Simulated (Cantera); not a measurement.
Source: NASA polynomial tables (part measured, part estimated), evaluated in Cantera. Values are per mole of reaction as written; species without (g) are pure solids or liquids, kept so even where they would boil at 1 bar.

Hg + NO(g) + 3 H(g) = HgO + NH3(g), with ΔH° = -882.1 kJ and ΔS° = -368.1 J/K at 300 K.

Q: How far is the shortcut ΔG° ≈ ΔH°(300 K) − T·ΔS°(300 K) from the full temperature-dependent value at 423, 473, 523, 573, 623, 673, 723, 773 K?

A: 
| T (K) | shortcut (kJ) | full (kJ) | difference (kJ) | difference in log10 K |
|---|---|---|---|---|
| 423 | -726.3 | -725.5 | -0.8 | 0.10 |
| 473 | -707.9 | -706.4 | -1.5 | 0.17 |
| 523 | -689.5 | -687.1 | -2.4 | 0.24 |
| 573 | -671.1 | -667.8 | -3.4 | 0.31 |
| 623 | -652.7 | -648.3 | -4.4 | 0.37 |
| 673 | -634.3 | -628.7 | -5.6 | 0.43 |
| 723 | -615.9 | -609.1 | -6.8 | 0.49 |
| 773 | -597.5 | -589.4 | -8.1 | 0.55 |
The shortcut ignores the heat-capacity change of the reaction.
